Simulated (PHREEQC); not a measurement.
PHREEQC input (ion-association model, phreeqc.dat):

```
SOLUTION 1
  temp 55
  units mmol/kgw
  pH 7 charge
  F 3.106
  K 0.106
  S(6) 1
END
```

Output (species under 1e-08 mol/kgw left out):

```
Initial solution 1.

-----------------------------Solution composition------------------------------

	Elements           Molality       Moles

	F                 3.106e-03   3.106e-03
	K                 1.060e-04   1.060e-04
	S(6)              1.000e-03   1.000e-03

----------------------------Description of solution----------------------------

                                       pH  =   2.691      Charge balance
                                       pe  =   4.000
    Specific Conductance (µS/cm,  55°C)  = 1552
                        Density (g/cm³)  =   0.98579
                               Volume (L)  =   1.01458
                        Activity of water  =   1.000
                 Ionic strength (mol/kgw)  =   3.009e-03
                       Mass of water (kg)  =   1.000e+00
                 Total alkalinity (eq/kg)  =  -5.000e-03
                       Temperature (°C)  =  55.00
                  Electrical balance (eq)  =  -1.961e-13
 Percent error, 100*(Cat-|An|)/(Cat+|An|)  =  -0.00
                               Iterations  =   7
                                  Total H  = 1.110174e+02
                                  Total O  = 5.551022e+01

----------------------------Distribution of species----------------------------

                                               Log       Log       Log    mole V
   Species          Molality    Activity  Molality  Activity     Gamma  cm³/mol

   H+              2.158e-03   2.035e-03    -2.666    -2.691    -0.025      0.00
   H2O             5.551e+01   9.999e-01     1.744    -0.000     0.000     18.28
F             3.106e-03
   HF              2.584e-03   2.586e-03    -2.588    -2.587     0.000     13.45
   F-              5.106e-04   4.789e-04    -3.292    -3.320    -0.028     -1.61
   HF2-            5.774e-06   5.419e-06    -5.239    -5.266    -0.028     22.65
K             1.060e-04
   K+              1.053e-04   9.878e-05    -3.978    -4.005    -0.028      9.68
   KSO4-           6.906e-07   6.491e-07    -6.161    -6.188    -0.027     34.33
S(6)          1.000e-03
   SO4-2           7.465e-04   5.812e-04    -3.127    -3.236    -0.109     16.18
   HSO4-           2.528e-04   2.372e-04    -3.597    -3.625    -0.028     41.37
   KSO4-           6.906e-07   6.491e-07    -6.161    -6.188    -0.027     34.33

------------------------------Saturation indices-------------------------------

  Phase               SI** log IAP   log K(328 K,   1 atm)

  H2(g)           -13.51    -16.65   -3.14  H2
  H2O(g)           -0.81     -0.00    0.81  H2O
  O2(g)           -47.23    -50.28   -3.05  O2

**For a gas, SI = log10(fugacity). Fugacity = pressure * phi / 1 atm.
  For ideal gases, phi = 1.
```

No solid was allowed to form. Species that the database lacks are ignored. Constants without temperature data keep their 25 °C values here. Rows of some solids may be left out of the saturation table. The pe isn't typed and stays at its default of 4, so the indices of metals, sulfur and redox gases mean little. Solids whose constants lack an enthalpy keep their 25 °C log K in the table.
